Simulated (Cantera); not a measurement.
## TEOS + N2O + H2 (silicon oxide and oxynitride deposition)

Feed: 1 mol TEOS, a varied amount of N2O, 8.5 mol H2, held at 44.0 mbar.

Method: chemical equilibrium by Gibbs-energy minimisation in Cantera with the NASA 1993 tables (ideal gas, pure condensed phases). Candidate condensed phases: C, C6H6, C7H8, C8H18, H2O, Si, SiC, SiO2, Si2N2O, Si3N4; 151 gas species. The feed counts by its element totals alone. Mutual solubility and eutectic melting of coexisting phases are not modelled. The tables hold silica as quartz up to 1696 K and as liquid above; real silica turns to tridymite and cristobalite and melts near 1996 K. The numbers say what is thermodynamically allowed, not how fast it happens.

Stable condensed phases:

```
T in K \ n(N2O) in mol
         1.5 2.1 2.7 3.3 3.9 4.5 5.2 5.8 6.4   7 7.6 8.2
   1598    A   A   A   B   B   C   D   D   E   E   E   E
   1548    F   F   F   F   F   C   D   D   E   E   E   E
   1498    F   F   F   F   F   C   D   D   E   E   E   E
   1448    F   F   F   F   F   C   D   D   E   E   E   E
   1398    F   F   F   F   F   C   D   D   E   E   E   E
   1348    F   F   F   F   F   D   D   D   E   E   E   E
   1298    G   G   G   G   H   H   H   H   E   E   E   E
   1248    H   H   H   H   H   H   H   H   E   E   E   E
   1198    H   H   H   H   H   H   H   H   E   E   E   E
   1148    H   H   H   H   H   H   H   H   E   E   E   E
```

A: C + SiC; B: SiC + Si2N2O; C: Si2N2O; D: SiO2 + Si2N2O; E: SiO2; F: C + Si2N2O; G: C + SiO2 + Si2N2O; H: C + SiO2.
